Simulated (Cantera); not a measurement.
Input: 1 mol CF₄, 3.5 mol H₂, held at 0.133 bar.

Cantera equilibrium calculation (NASA polynomials, part measured and part estimated; ideal gas, pure solids and liquids). Candidate condensed phases: C, C₆H₆, C₇H₈, C₈H₁₈; 110 gas species. Ions and electrons are included (thermal ionisation). The numbers say what is thermodynamically allowed, not how fast it happens. All values below are at 2500 K.

Base state: HF 0.714, H₂ 0.248, H 0.0343, C₂H₂ (acetylene) 0.00269, F 0.000206, C₂H 2.67e-5, C₄H₂ 1.20e-5 (mole fractions); condensed: C(graphite).

Question: What changes in the equilibrium state with this change: H₂ from 3.5 to 0.49 mol?

Answer: 
| species | before | after |
|---|---|---|
| HF | 0.714 | 0.421 |
| CF₂ | 6.45e-7 | 0.272 |
| F | 0.000206 | 0.150 |
| H₂ | 0.248 | 1.63e-7 |
| CF₄ | <1e-9 | 0.138 |
| CF₃ | <1e-9 | 0.0152 |
| H | 0.0343 | 2.78e-5 |
| C₂H₂ (acetylene) | 0.00269 | 1.12e-9 |
| C₂F₂ | <1e-9 | 2.22e-5 |
| C₂F₄ | <1e-9 | 1.83e-5 |
| C₄H₂ | 1.20e-5 | <1e-9 |
| C₂H | 2.67e-5 | 1.37e-8 |
| C(graphite), mol | 0.969 | 0 |
The tables' values for C₂F₄ are old estimates; treat these amounts as uncertain. Gases not in the tables: C₂F₆ and larger saturated fluorocarbons.

Question: What changes in the equilibrium state with this change: H₂ from 3.5 to 2.1 mol?

Answer: 
```csv
species,before,after
HF,0.714,0.969
H₂,0.248,0.0197
H,0.0343,0.00967
CF₂,6.45e-7,1.49e-5
C₄H₂,1.20e-5,9.54e-7
C₂H₂ (acetylene),0.00269,0.000213
"C(graphite), mol",0.969,0.998
```
